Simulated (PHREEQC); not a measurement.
Model water analysis in mg/kgw, 25 °C, pH 6.45, pe 9.9:

| constituent | mg/kgw |
|---|---|
| Na | 21.5 |
| K | 4.36 |
| Ca | 214 |
| Mg | 19.4 |
| Cl | 174 |
| S(6) as SO4 | 56.2 |
| Alkalinity as HCO3 | 428 |
| Si as SiO2 | 1.52 |
| Ba | 2.75 |
| Br | 0.29 |
| Li | 0.0101 |

Valence states are taken as typed.

The numbers come from PHREEQC with the ion-association model, phreeqc.dat.

Task: The ionic strength comes out as 0.0187 mol/kgw. What activity coefficients do SO4-2, MgHCO3+, NaSO4-, Mg+2, CaHCO3+ get?

Result: SO4-2 0.59, MgHCO3+ 0.87, NaSO4- 0.88, Mg+2 0.60, CaHCO3+ 0.88.

No solid was allowed to form. The solution is supersaturated, for example in Barite, so a real one may precipitate; this is no full list.
